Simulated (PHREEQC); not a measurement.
Part of a PHREEQC output (ion-association model, wateq4f.dat) (species under 1e-09 mol/kgw left out):

```
Initial solution 1.

-----------------------------Solution composition------------------------------

	Elements           Molality       Moles

	B                 2.300e-04   2.300e-04
	K                 4.500e-04   4.500e-04
	P                 1.500e-04   1.500e-04
	Tma               3.700e-02   3.700e-02

----------------------------Description of solution----------------------------

                                       pH  =  11.399      Charge balance
                                       pe  =   4.000
                        Activity of water  =   0.999
                 Ionic strength (mol/kgw)  =   3.771e-02
                       Mass of water (kg)  =   1.000e+00
                 Total alkalinity (eq/kg)  =   3.730e-02
                       Temperature (°C)  =  65.00
                  Electrical balance (eq)  =  -2.927e-14
 Percent error, 100*(Cat-|An|)/(Cat+|An|)  =  -0.00
                               Iterations  =   9
                                  Total H  = 1.110499e+02
                                  Total O  = 5.554437e+01

----------------------------Distribution of species----------------------------

                                               Log       Log       Log    mole V
   Species          Molality    Activity  Molality  Activity     Gamma  cm³/mol

   OH-             3.687e-02   3.015e-02    -1.433    -1.521    -0.087     (0)
   H2O             5.551e+01   9.987e-01     1.744    -0.001     0.000     18.37
B             2.300e-04
   H2BO3-          2.293e-04   1.855e-04    -3.640    -3.732    -0.092     (0)
   H3BO3           6.692e-07   6.750e-07    -6.174    -6.171     0.004     (0)
K             4.500e-04
   K+              4.500e-04   3.685e-04    -3.347    -3.434    -0.087     (0)
   KHPO4-          3.887e-08   3.238e-08    -7.410    -7.490    -0.079     (0)
P             1.500e-04
   HPO4-2          9.489e-05   4.506e-05    -4.023    -4.346    -0.323     (0)
   PO4-3           5.507e-05   1.031e-05    -4.259    -4.987    -0.728     (0)
   KHPO4-          3.887e-08   3.238e-08    -7.410    -7.490    -0.079     (0)
   H2PO4-          2.850e-09   2.374e-09    -8.545    -8.624    -0.079     (0)
Tma           3.700e-02
   Tma+            3.700e-02   3.042e-02    -1.432    -1.517    -0.085     (0)

------------------------------Saturation indices-------------------------------

  Phase               SI** log IAP   log K(338 K,   1 atm)

  H2(g)           -30.80    -34.10   -3.30  H2
  H2O(g)           -0.60     -0.00    0.60  H2O
  O2(g)            -9.72    -12.80   -3.08  O2

**For a gas, SI = log10(fugacity). Fugacity = pressure * phi / 1 atm.
  For ideal gases, phi = 1.
```

**Question.** What share of the P does its main species hold, and what mean charge does dissolved P carry?

**Answer.** HPO4-2 holds 63 % of the P; over all its species the charge per P is -2.37.

Precipitation was switched off in this run. (CH3)4N+ isn't in the database: it is added as a free cation with an ion size of 4 Å. H3PO4, which wateq4f.dat lacks, is added to it with the constant of phreeqc.dat. At this temperature some constants are extrapolated from 25 °C, and those without enthalpy data are left unchanged. Rows of some solids may be left out of the saturation table. The pe isn't typed and stays at its default of 4, so the indices of metals, sulfur and redox gases mean little. Solids whose constants lack an enthalpy keep their 25 °C log K in the table.
